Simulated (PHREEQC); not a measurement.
Make-up at 25 °C: 0.3 mol/kgw FeCl3, 0.0051 mol/kgw NaHCO3 and 0.00017 mol/kgw NaCl. Closed to the air; pH follows from the charge balance.

Model: ion-association model, phreeqc.dat, run in PHREEQC.

Q: Give the saturation index SI = log(IAP/K) of Fe(OH)3(a) (Fe(OH)3), Goethite (FeOOH), Hematite (Fe2O3), Halite (NaCl), before anything precipitates. Which could form?

A: Fe(OH)3(a) -1.56; Goethite +4.34; Hematite +10.69; Halite -4.43. Supersaturated: Goethite, Hematite. (pH 1.97.)

The ionic strength is past about 0.7 mol/kgw, beyond the range of this activity model, so the values are rough.

A positive SI says that a solid can form, not how fast.
